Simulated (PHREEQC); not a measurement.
PHREEQC input (Pitzer model, pitzer.dat):

```
SOLUTION 1
  temp 21
  units mol/kgw
  pH 7 charge
  Br 0.25
  Cl 0.0024
  Ca 0.0012
END
```

Output:

```
Initial solution 1.

-----------------------------Solution composition------------------------------

	Elements           Molality       Moles

	Br                2.500e-01   2.500e-01
	Ca                1.200e-03   1.200e-03
	Cl                2.400e-03   2.400e-03

----------------------------Description of solution----------------------------

                                       pH  =   0.673      Charge balance
                                       pe  =   4.000
    Specific Conductance (µS/cm,  21°C)  = 74892
                        Density (g/cm³)  =   1.01202
                               Volume (L)  =   1.00825
                        Activity of water  =   0.991
                 Ionic strength (mol/kgw)  =   2.536e-01
                       Mass of water (kg)  =   1.000e+00
                 Total alkalinity (eq/kg)  =  -2.500e-01
                       Temperature (°C)  =  21.00
                  Electrical balance (eq)  =  -1.325e-12
 Percent error, 100*(Cat-|An|)/(Cat+|An|)  =  -0.00
                               Iterations  =  12
                         Gamma iterations  =   3
                      Osmotic coefficient  =   0.96038
                         Density of water  =   0.99799
                                  Total H  = 1.112624e+02
                                  Total O  = 5.550622e+01

----------------------------Distribution of species----------------------------

                                                    MacInnes  MacInnes
                                MacInnes       Log       Log       Log    mole V
   Species          Molality    Activity  Molality  Activity     Gamma  cm³/mol

   H+              2.500e-01   2.121e-01    -0.602    -0.673    -0.071      0.00
   OH-             6.074e-14   3.466e-14   -13.217   -13.460    -0.244     -3.57
   H2O             5.551e+01   9.913e-01     1.744    -0.004     0.000     18.05
Br            2.500e-01
   Br-             2.500e-01   1.794e-01    -0.602    -0.746    -0.144     24.84
Ca            1.200e-03
   Ca+2            1.200e-03   4.091e-04    -2.921    -3.388    -0.467    -17.21
Cl            2.400e-03
   Cl-             2.400e-03   1.678e-03    -2.620    -2.775    -0.155     18.37

------------------------------Saturation indices-------------------------------

  Phase               SI** log IAP   log K(294 K,   1 atm)

  H2O(g)           -1.61     -0.00    1.61  H2O
  Portlandite     -25.12    -30.31   -5.19  Ca(OH)2

**For a gas, SI = log10(fugacity). Fugacity = pressure * phi / 1 atm.
  For ideal gases, phi = 1.
```

Precipitation was switched off in this run. Species that the database lacks are ignored. Rows of some solids may be left out of the saturation table. The pe isn't typed and stays at its default of 4, so the indices of metals, sulfur and redox gases mean little.
